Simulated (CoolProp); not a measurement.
The fluid at 298.15 K and 14.6 MPa is throttled through a valve to 2.12 MPa with no heat exchange. The same conditions are run with several fluids, on thermodynamics alone (safety and materials aside).

Values from CoolProp's reference Helmholtz-energy equation of state of each fluid (the fluoroketone C6F12O (FK-5-1-12): McLinden 2015; nitrous oxide: Lemmon 2006; c-C4F8 (RC318): Platzer 1990; 1-butene: Lemmon 2005; R410A: Lemmon 2003). The equations of Platzer and Polt are older, rougher fits. Blends and air are pseudo-pure fits.

Rank the fluoroketone C6F12O (FK-5-1-12), nitrous oxide, c-C4F8 (RC318), 1-butene, R410A by temperature change (K), highest first.

1-butene (+4.0), the fluoroketone C6F12O (FK-5-1-12) (+3.6), c-C4F8 (RC318) (+2.5), R410A (-0.9), nitrous oxide (-39.3)

| fluid | final phase | final density (kg/m³) |
|---|---|---|
| the fluoroketone C6F12O (FK-5-1-12) | liquid | 1600 |
| nitrous oxide | two-phase, vapour fraction 0.287 | 170 |
| c-C4F8 (RC318) | liquid | 1500 |
| 1-butene | liquid | 587 |
| R410A | liquid | 1070 |
